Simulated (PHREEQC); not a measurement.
Predominance of Cd at 25 °C: total Cd 0.0001 mol/kgw, in an inert sodium salt; pH is set by adding NaOH or an inert acid, and the ionic strength runs from 0.011 to 0.54 mol/kgw over the map. No CO2 enters from the air. The second axis is log10 of total C(4) in mol/kgw; Cd is present as Cd, under 0.21 atm of O2. The run lets Cd(OH)2, Otavite precipitate or redissolve, and no other solid.  Each point names the form that holds most of the Cd.

The numbers come from PHREEQC with the ion-association model, wateq4f.dat.

### Question
Which form predominates at each of these points? (1) pH 6.81, log total C(4) -6.5; (2) pH 4.56, log total C(4) -6; (3) pH 13, log total C(4) -3.5; (4) pH 6.81, log total C(4) -1; (5) pH 8.5, log total C(4) -1; (6) pH 12.44, log total C(4) -1.5.

### Answer
(1) Cd+2; (2) Cd+2; (3) Cd(OH)2 (solid); (4) Otavite (solid); (5) Otavite (solid); (6) Cd(OH)2 (solid).

Phases and species missing from the database can't appear, and slow reactions may keep a real system off this map.
